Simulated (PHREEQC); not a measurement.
**Acid mine or pickling water (model solution)**

Model water analysis in mg/kgw, 55 °C, pH 2:

| constituent | mg/kgw |
|---|---|
| Na | 1910 |
| K | 49 |
| Ca | 59.1 |
| Mg | 37.7 |
| Cl | 1270 |
| S(6) as SO4 | 3750 |
| Mn(2) | 61.7 |
| Sr | 3.63 |

Valence states are taken as typed.

Model: Pitzer model, pitzer.dat, run in PHREEQC.

Each row changes one thing in this solution. No solid was allowed to form.

```tsv
case	ionic strength (mol/kgw)	SI of Celestite (SrSO4)	SI of Gypsum (CaSO4:2H2O)
as made	0.127	-0.45	-1.05
K from 49 to 98 mg/kgw	0.128	-0.46	-1.05
Sr from 3.63 to 7.26 mg/kgw	0.127	-0.15	-1.05
```

Constants without temperature data keep their 25 °C values here.
